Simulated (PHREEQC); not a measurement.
Predominance of Ag at 25 °C: total Ag 1e-06 mol/kgw, C(4) 0.007, F 0.0088, in an inert sodium salt; pH is set by adding NaOH or an inert acid, and the ionic strength runs from 0.15 to 0.30 mol/kgw over the map. No CO2 enters from the air. The second axis is pe, inside the stability field of water, with full redox equilibrium; C(-4) is shut off. The run lets Ag2O, Ag2CO3, AgMetal precipitate or redissolve, and no other solid.  Each point names the form that holds most of the Ag.

Model: ion-association model, wateq4f.dat, run in PHREEQC.

Task: Which form predominates at each of these points? (1) pH 7, pe 9.5 (Eh 0.56 V); (2) pH 5, pe 14 (Eh 0.83 V); (3) pH 11, pe 0.5 (Eh 0.03 V); (4) pH 12, pe -1 (Eh -0.06 V).

Result: (1) Ag+; (2) Ag+; (3) AgMetal (solid); (4) AgMetal (solid).

Phases and species missing from the database can't appear, and slow reactions may keep a real system off this map.
